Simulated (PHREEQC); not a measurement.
PHREEQC input (ion-association model, wateq4f.dat):

```
SOLUTION 1
  temp 20
  units mol/kgw
  pH 7 charge
  Cl 0.05523
  N(-3) 0.055
  Na 0.0032
  K 0.00023
  Br 0.098
END
```

Output (species under 1e-08 mol/kgw left out):

```
Initial solution 1.

-----------------------------Solution composition------------------------------

	Elements           Molality       Moles

	Br                9.800e-02   9.800e-02
	Cl                5.523e-02   5.523e-02
	K                 2.300e-04   2.300e-04
	N(-3)             5.500e-02   5.500e-02
	Na                3.200e-03   3.200e-03

----------------------------Description of solution----------------------------

                                       pH  =   1.115      Charge balance
                                       pe  =   4.000
                        Activity of water  =   0.995
                 Ionic strength (mol/kgw)  =   1.532e-01
                       Mass of water (kg)  =   1.000e+00
                 Total alkalinity (eq/kg)  =  -9.480e-02
                       Temperature (°C)  =  20.00
                  Electrical balance (eq)  =   1.208e-15
 Percent error, 100*(Cat-|An|)/(Cat+|An|)  =   0.00
                               Iterations  =   7
                                  Total H  = 1.113272e+02
                                  Total O  = 5.550622e+01

----------------------------Distribution of species----------------------------

                                               Log       Log       Log    mole V
   Species          Molality    Activity  Molality  Activity     Gamma  cm³/mol

   H+              9.480e-02   7.672e-02    -1.023    -1.115    -0.092      0.00
   H2O             5.551e+01   9.948e-01     1.744    -0.002     0.000     18.05
Br            9.800e-02
   Br-             9.800e-02   7.451e-02    -1.009    -1.128    -0.119     (0)
Cl            5.523e-02
   Cl-             5.523e-02   4.054e-02    -1.258    -1.392    -0.134     (0)
K             2.300e-04
   K+              2.300e-04   1.688e-04    -3.638    -3.773    -0.134     (0)
N(-3)         5.500e-02
   NH4+            5.500e-02   4.181e-02    -1.260    -1.379    -0.119     (0)
Na            3.200e-03
   Na+             3.200e-03   2.431e-03    -2.495    -2.614    -0.119     (0)

------------------------------Saturation indices-------------------------------

  Phase               SI** log IAP   log K(293 K,   1 atm)

  H2(g)           -10.23    -13.36   -3.13  H2
  H2O(g)           -1.64     -0.00    1.64  H2O
  Halite           -5.58     -4.01    1.57  NaCl
  NH3(g)          -11.54     -9.66    1.87  NH3
  O2(g)           -64.45    -67.31   -2.85  O2

**For a gas, SI = log10(fugacity). Fugacity = pressure * phi / 1 atm.
  For ideal gases, phi = 1.
```

No solid was allowed to form. Rows of some solids may be left out of the saturation table. The pe isn't typed and stays at its default of 4, so the indices of metals, sulfur and redox gases mean little.
